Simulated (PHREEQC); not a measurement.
A solution holds 0.058 mol/kgw CdI2, 0.17 mol/kgw NaBr, 3.5e-05 mol/kgw Na2B4O7 and 0.0027 mol/kgw FeCl2, at 20 °C. Closed to the air; pH follows from the charge balance.

Model: ion-association model, wateq4f.dat, run in PHREEQC.

Task: Give the saturation index SI = log(IAP/K) of CdOHCl (CdOHCl), Cd(OH)2 (Cd(OH)2), Halite (NaCl), before anything precipitates. Which could form?

Result: CdOHCl -0.97; Cd(OH)2 -0.46; Halite -4.93. All of them are undersaturated. (pH 8.09.)
